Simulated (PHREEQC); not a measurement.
PHREEQC input (ion-association model, phreeqc.dat):

```
SOLUTION 1
  temp 20
  units mmol/kgw
  pH 2.2
  pe 12.7
  Na 9.84 charge
  K 10.7
  Ca 12.4
  Mg 8.61
  Cl 7.12
  S(6) 33.2
  Sr 0.136
END
```

Output:

```
Initial solution 1.

-----------------------------Solution composition------------------------------

	Elements           Molality       Moles

	Ca                1.240e-02   1.240e-02
	Cl                7.120e-03   7.120e-03
	K                 1.070e-02   1.070e-02
	Mg                8.610e-03   8.610e-03
	Na                7.436e-03   7.436e-03  Charge balance
	S(6)              3.320e-02   3.320e-02
	Sr                1.360e-04   1.360e-04

----------------------------Description of solution----------------------------

                                       pH  =   2.200
                                       pe  =  12.700
    Specific Conductance (µS/cm,  20°C)  = 6356
                        Density (g/cm³)  =   1.00243
                               Volume (L)  =   1.00233
                        Activity of water  =   0.999
                 Ionic strength (mol/kgw)  =   8.413e-02
                       Mass of water (kg)  =   1.000e+00
                 Total alkalinity (eq/kg)  =  -1.309e-02
                       Temperature (°C)  =  20.00
                  Electrical balance (eq)  =   4.500e-14
 Percent error, 100*(Cat-|An|)/(Cat+|An|)  =   0.00
                               Iterations  =   9
                                  Total H  = 1.110255e+02
                                  Total O  = 5.563902e+01

----------------------------Distribution of species----------------------------

                                               Log       Log       Log    mole V
   Species          Molality    Activity  Molality  Activity     Gamma  cm³/mol

   H+              7.569e-03   6.310e-03    -2.121    -2.200    -0.079      0.00
   OH-             1.396e-12   1.084e-12   -11.855   -11.965    -0.110     -4.01
   H2O             5.551e+01   9.987e-01     1.744    -0.001     0.000     18.05
Ca            1.240e-02
   Ca+2            7.968e-03   3.292e-03    -2.099    -2.482    -0.384    -17.58
   CaSO4           4.221e-03   4.304e-03    -2.375    -2.366     0.008      7.30
   CaHSO4+         2.103e-04   1.667e-04    -3.677    -3.778    -0.101     (0)
   CaOH+           1.091e-13   8.648e-14   -12.962   -13.063    -0.101     (0)
Cl            7.120e-03
   Cl-             7.120e-03   5.557e-03    -2.148    -2.255    -0.108     18.14
H(0)          2.315e-33
   H2              1.158e-33   1.180e-33   -32.936   -32.928     0.008     28.61
K             1.070e-02
   K+              1.021e-02   7.949e-03    -1.991    -2.100    -0.109      9.04
   KSO4-           4.879e-04   3.903e-04    -3.312    -3.409    -0.097     34.20
Mg            8.610e-03
   Mg+2            5.189e-03   2.221e-03    -2.285    -2.653    -0.369    -21.02
   MgSO4           3.421e-03   3.488e-03    -2.466    -2.457     0.008      5.63
   MgOH+           9.936e-13   8.064e-13   -12.003   -12.093    -0.091     (0)
Na            7.436e-03
   Na+             7.172e-03   5.712e-03    -2.144    -2.243    -0.099     -1.40
   NaSO4-          2.647e-04   2.117e-04    -3.577    -3.674    -0.097     16.16
   NaOH            6.071e-25   6.189e-25   -24.217   -24.208     0.008     (0)
O(0)          1.338e-28
   O2              6.688e-29   6.819e-29   -28.175   -28.166     0.008     29.98
S(6)          3.320e-02
   SO4-2           1.923e-02   7.637e-03    -1.716    -2.117    -0.401     14.73
   HSO4-           5.312e-03   4.210e-03    -2.275    -2.376    -0.101     40.13
   CaSO4           4.221e-03   4.304e-03    -2.375    -2.366     0.008      7.30
   MgSO4           3.421e-03   3.488e-03    -2.466    -2.457     0.008      5.63
   KSO4-           4.879e-04   3.903e-04    -3.312    -3.409    -0.097     34.20
   NaSO4-          2.647e-04   2.117e-04    -3.577    -3.674    -0.097     16.16
   CaHSO4+         2.103e-04   1.667e-04    -3.677    -3.778    -0.101     (0)
   SrSO4           4.949e-05   5.046e-05    -4.305    -4.297     0.008     24.04
Sr            1.360e-04
   Sr+2            8.651e-05   3.598e-05    -4.063    -4.444    -0.381    -17.09
   SrSO4           4.949e-05   5.046e-05    -4.305    -4.297     0.008     24.04
   SrOH+           3.672e-16   2.920e-16   -15.435   -15.535    -0.099     (0)

------------------------------Saturation indices-------------------------------

  Phase               SI** log IAP   log K(293 K,   1 atm)

  Celestite         0.07     -6.56   -6.63  SrSO4
  Gypsum           -0.02     -4.60   -4.58  CaSO4:2H2O
  H2(g)           -29.84    -32.93   -3.09  H2
  H2O(g)           -1.63     -0.00    1.63  H2O
  Halite           -6.06     -4.50    1.57  NaCl
  O2(g)           -25.31    -28.17   -2.85  O2
  Sylvite          -5.23     -4.35    0.87  KCl

**For a gas, SI = log10(fugacity). Fugacity = pressure * phi / 1 atm.
  For ideal gases, phi = 1.
```

This is a speciation only: nothing precipitates in the calculation. Saturation is exceeded, for instance for Celestite; the values hold only as long as no solid forms. Species that the database lacks are ignored. Rows of some solids may be left out of the saturation table.
